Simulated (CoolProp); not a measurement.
The fluid at 449.85 K and 0.3 MPa is throttled through a valve to 0.103 MPa with no heat exchange. The same conditions are run with several fluids, on thermodynamics alone (safety and materials aside).

Computed with CoolProp (reference Helmholtz-energy equation of state of each fluid (R410A: Lemmon 2003; hydrogen sulfide: Lemmon 2006; diethyl ether: Thol 2014; R507A: Lemmon 2003)). Blends and air are pseudo-pure fits.

Q: Rank R410A, hydrogen sulfide, diethyl ether, R507A by temperature change (K), highest first.

A: R507A (-1.0), R410A (-1.1), hydrogen sulfide (-1.4), diethyl ether (-1.8)

```tsv
fluid	final density (kg/m³)
R410A	2.01
hydrogen sulfide	0.943
diethyl ether	2.07
R507A	2.74
```
